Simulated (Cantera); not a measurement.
A Cantera script and its output.

```python
import numpy as np
import cantera as ct

gas = ct.Solution("gri30.yaml")


def delay(T, t_max=10):
    gas.TPX = T, 101325, {'C2H4': 1, 'O2': 2.31, 'N2': 10.6}
    reactor = ct.IdealGasReactor(gas, clone=False)
    net = ct.ReactorNet([reactor])
    net.rtol, net.atol = 1e-8, 1e-16
    while net.time < t_max:
        t_old, T_old = net.time, reactor.T
        net.step()
        if reactor.T > T + 400:  # ignition: a rise of 400 K
            return t_old + (T + 400 - T_old) / (reactor.T - T_old) * (net.time - t_old)
    return np.nan


taus = []
for T in [1150, 1200, 1250, 1300, 1350, 1400, 1450, 1500, 1550]:
    taus.append(delay(T))
    print(f"T0 = {T:6g} K   tau = {taus[-1]:.4e} s")
```

Result:

```
T0 =   1150 K   tau = 1.9259e-03 s
T0 =   1200 K   tau = 5.0201e-04 s
T0 =   1250 K   tau = 1.9366e-04 s
T0 =   1300 K   tau = 1.0743e-04 s
T0 =   1350 K   tau = 7.0929e-05 s
T0 =   1400 K   tau = 5.1280e-05 s
T0 =   1450 K   tau = 3.9180e-05 s
T0 =   1500 K   tau = 3.1077e-05 s
T0 =   1550 K   tau = 2.5331e-05 s
```

Detailed kinetics in Cantera: GRI-Mech 3.0 (53 species, 325 reactions). GRI-Mech 3.0 was tuned for natural gas; its chemistry of ethylene as a main component is partial and can be far from experiment. Where the delays flatten at high temperature, the 400 K rule measures the pace of heat release, not the induction time.
